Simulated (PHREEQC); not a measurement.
Part of a PHREEQC output (ion-association model, wateq4f.dat) (species under 1e-09 mol/kgw left out):

```
Initial solution 1.

-----------------------------Solution composition------------------------------

	Elements           Molality       Moles

	Al                1.080e-03   1.080e-03
	C(4)              4.100e-03   4.100e-03
	Cl                3.700e-03   3.700e-03
	K                 3.700e-03   3.700e-03
	Na                8.200e-03   8.200e-03
	S(6)              1.620e-03   1.620e-03

----------------------------Description of solution----------------------------

                                       pH  =   7.461      Charge balance
                                       pe  =   4.000
                        Activity of water  =   1.000
                 Ionic strength (mol/kgw)  =   1.334e-02
                       Mass of water (kg)  =   1.000e+00
                 Total alkalinity (eq/kg)  =   8.200e-03
                       Total CO2 (mol/kg)  =   4.100e-03
                       Temperature (°C)  =  55.00
                  Electrical balance (eq)  =  -2.439e-14
 Percent error, 100*(Cat-|An|)/(Cat+|An|)  =  -0.00
                               Iterations  =   7
                                  Total H  = 1.110206e+02
                                  Total O  = 5.552908e+01

----------------------------Distribution of species----------------------------

                                               Log       Log       Log    mole V
   Species          Molality    Activity  Molality  Activity     Gamma  cm³/mol

   OH-             2.319e-06   2.044e-06    -5.635    -5.690    -0.055     (0)
   H+              3.846e-08   3.457e-08    -7.415    -7.461    -0.046      0.00
   H2O             5.551e+01   9.996e-01     1.744    -0.000     0.000     18.28
Al            1.080e-03
   Al(OH)4-        1.070e-03   9.470e-04    -2.970    -3.024    -0.053     (0)
   Al(OH)3         9.200e-06   9.229e-06    -5.036    -5.035     0.001     (0)
   Al(OH)2+        4.045e-07   3.591e-07    -6.393    -6.445    -0.052     (0)
C(4)          4.100e-03
   HCO3-           3.844e-03   3.413e-03    -2.415    -2.467    -0.052     (0)
   CO2             2.274e-04   2.281e-04    -3.643    -3.642     0.001     (0)
   NaHCO3          1.378e-05   1.382e-05    -4.861    -4.860     0.001     (0)
   CO3-2           1.106e-05   6.874e-06    -4.956    -5.163    -0.207     (0)
   NaCO3-          4.105e-06   3.645e-06    -5.387    -5.438    -0.052     (0)
Cl            3.700e-03
   Cl-             3.700e-03   3.262e-03    -2.432    -2.487    -0.055     (0)
K             3.700e-03
   K+              3.661e-03   3.227e-03    -2.436    -2.491    -0.055     (0)
   KSO4-           3.892e-05   3.455e-05    -4.410    -4.461    -0.052     (0)
Na            8.200e-03
   Na+             8.136e-03   7.201e-03    -2.090    -2.143    -0.053     (0)
   NaSO4-          4.576e-05   4.063e-05    -4.340    -4.391    -0.052     (0)
   NaHCO3          1.378e-05   1.382e-05    -4.861    -4.860     0.001     (0)
   NaCO3-          4.105e-06   3.645e-06    -5.387    -5.438    -0.052     (0)
S(6)          1.620e-03
   SO4-2           1.535e-03   9.471e-04    -2.814    -3.024    -0.210     (0)
   NaSO4-          4.576e-05   4.063e-05    -4.340    -4.391    -0.052     (0)
   KSO4-           3.892e-05   3.455e-05    -4.410    -4.461    -0.052     (0)
   HSO4-           7.423e-09   6.568e-09    -8.129    -8.183    -0.053     (0)

------------------------------Saturation indices-------------------------------

  Phase               SI** log IAP   log K(328 K,   1 atm)

  Al(OH)3(a)        0.35      9.37    9.02  Al(OH)3
  AlumK           -16.86    -21.55   -4.69  KAl(SO4)2:12H2O
  Alunite           1.97     -2.80   -4.77  KAl3(SO4)2(OH)6
  Basaluminite     -3.15     19.55   22.70  Al4(OH)10SO4
  Boehmite          2.68      9.37    6.70  AlOOH
  CO2(g)           -1.89     -3.64   -1.75  CO2
  Diaspore          4.15      9.37    5.23  AlOOH
  Gibbsite          2.79      9.37    6.58  Al(OH)3
  H2(g)           -22.92    -26.19   -3.27  H2
  H2O(g)           -0.80     -0.00    0.80  H2O
  Halite           -6.27     -4.63    1.64  NaCl
  Jurbanite        -5.34     -8.57   -3.23  AlOHSO4
  Mirabilite       -7.47     -7.31    0.16  Na2SO4:10H2O
  Nahcolite        -4.31     -4.61   -0.30  NaHCO3
  Natron           -9.19     -9.45   -0.26  Na2CO3:10H2O
  O2(g)           -28.15    -31.20   -3.05  O2
  Thenardite       -7.09     -7.31   -0.22  Na2SO4
  Thermonatrite    -9.39     -9.45   -0.06  Na2CO3:H2O
  Trona           -12.06    -14.06   -2.00  NaHCO3:Na2CO3:2H2O

**For a gas, SI = log10(fugacity). Fugacity = pressure * phi / 1 atm.
  For ideal gases, phi = 1.
```

Problem. What share of the S does its main species hold, and what mean charge does dissolved S carry?

Solution. SO4-2 holds 95 % of the S; over all its species the charge per S is -1.95.

This is a speciation only: nothing precipitates in the calculation. Saturation is exceeded, for instance for Al(OH)3(a), Boehmite (slow to form); the values hold only as long as no solid forms. Complexes and solids missing from the database can't appear. At this temperature some constants are extrapolated from 25 °C, and those without enthalpy data are left unchanged. Rows of some solids may be left out of the saturation table. The pe isn't typed and stays at its default of 4, so the indices of metals, sulfur and redox gases mean little. Solids whose constants lack an enthalpy keep their 25 °C log K in the table.
